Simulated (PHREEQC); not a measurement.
Part of a PHREEQC output (ion-association model, phreeqc.dat) (species under 1e-09 mol/kgw left out):

```
Initial solution 1.

-----------------------------Solution composition------------------------------

	Elements           Molality       Moles

	C(4)              3.800e-03   3.800e-03
	K                 5.000e-01   5.000e-01
	Na                7.600e-03   7.600e-03
	P                 5.000e-01   5.000e-01

----------------------------Description of solution----------------------------

                                       pH  =   4.848      Charge balance
                                       pe  =   4.000
    Specific Conductance (µS/cm,  20°C)  = 33563
                        Density (g/cm³)  =   1.04366
                               Volume (L)  =   1.02369
                        Activity of water  =   0.983
                 Ionic strength (mol/kgw)  =   5.130e-01
                       Mass of water (kg)  =   1.000e+00
                 Total alkalinity (eq/kg)  =   7.600e-03
                       Total CO2 (mol/kg)  =   3.800e-03
                       Temperature (°C)  =  20.00
                  Electrical balance (eq)  =  -1.142e-11
 Percent error, 100*(Cat-|An|)/(Cat+|An|)  =  -0.00
                               Iterations  =  10
                                  Total H  = 1.120052e+02
                                  Total O  = 5.751399e+01

----------------------------Distribution of species----------------------------

                                               Log       Log       Log    mole V
   Species          Molality    Activity  Molality  Activity     Gamma  cm³/mol

   H+              1.855e-05   1.419e-05    -4.732    -4.848    -0.116      0.00
   H2O             5.551e+01   9.828e-01     1.744    -0.008     0.000     18.05
C(4)          3.800e-03
   CO2             3.630e-03   4.085e-03    -2.440    -2.389     0.051     34.19
   HCO3-           1.696e-04   1.174e-04    -3.770    -3.930    -0.160     26.15
   NaHCO3          3.292e-07   3.705e-07    -6.483    -6.431     0.051      1.80
   (CO2)2          2.296e-07   2.584e-07    -6.639    -6.588     0.051     68.37
   CO3-2           1.518e-09   3.485e-10    -8.819    -9.458    -0.639     -2.88
K             5.000e-01
   K+              4.987e-01   3.211e-01    -0.302    -0.493    -0.191      9.40
   KHPO4-          1.308e-03   9.055e-04    -2.883    -3.043    -0.160     39.65
Na            7.600e-03
   Na+             7.577e-03   5.452e-03    -2.120    -2.263    -0.143     -0.87
   NaHPO4-         2.221e-05   1.537e-05    -4.653    -4.813    -0.160     67.58
   NaHCO3          3.292e-07   3.705e-07    -6.483    -6.431     0.051      1.80
P             5.000e-01
   H2PO4-          4.914e-01   3.401e-01    -0.309    -0.468    -0.160     34.48
   HPO4-2          6.713e-03   1.446e-03    -2.173    -2.840    -0.667      9.32
   KHPO4-          1.308e-03   9.055e-04    -2.883    -3.043    -0.160     39.65
   H3PO4           5.943e-04   6.689e-04    -3.226    -3.175     0.051     47.12
   NaHPO4-         2.221e-05   1.537e-05    -4.653    -4.813    -0.160     67.58
   PO4-3           1.993e-09   4.151e-11    -8.700   -10.382    -1.682    -17.73

------------------------------Saturation indices-------------------------------

  Phase               SI** log IAP   log K(293 K,   1 atm)

  CO2(g)           -0.98     -2.39   -1.41  CO2
  H2(g)           -17.74    -20.82   -3.09  H2
  H2O(g)           -1.64     -0.01    1.63  H2O
  O2(g)           -49.53    -52.39   -2.85  O2

**For a gas, SI = log10(fugacity). Fugacity = pressure * phi / 1 atm.
  For ideal gases, phi = 1.
```

### Question
What share of the C does its main species hold, and what mean charge does dissolved C carry?

### Answer
CO2 holds 96 % of the C; over all its species the charge per C is -0.04.

Precipitation was switched off in this run. Rows of some solids may be left out of the saturation table. The pe isn't typed and stays at its default of 4, so the indices of metals, sulfur and redox gases mean little.
